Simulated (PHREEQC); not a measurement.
Make-up at 25 °C: 0.055 mol FeCl3, 0.0084 mol MgSO4 and 0.28 mol Na2SO4 per kg of water. It is in equilibrium with CO2 at log p = 0 (atm). Otherwise closed; pH follows from the charge balance.

Equilibrium calculation in PHREEQC: ion-association model, phreeqc.dat.

### Question
Give the saturation index SI = log(IAP/K) of Fe(OH)3(a) (Fe(OH)3), Halite (NaCl), Goethite (FeOOH), Hematite (Fe2O3), before anything precipitates. Which could form?

### Answer
Fe(OH)3(a) -0.06; Halite -3.01; Goethite +5.84; Hematite +13.69. Supersaturated: Goethite, Hematite. (pH 3.00.)

Ionic strength above about 0.7 mol/kgw puts this run outside the model's range.
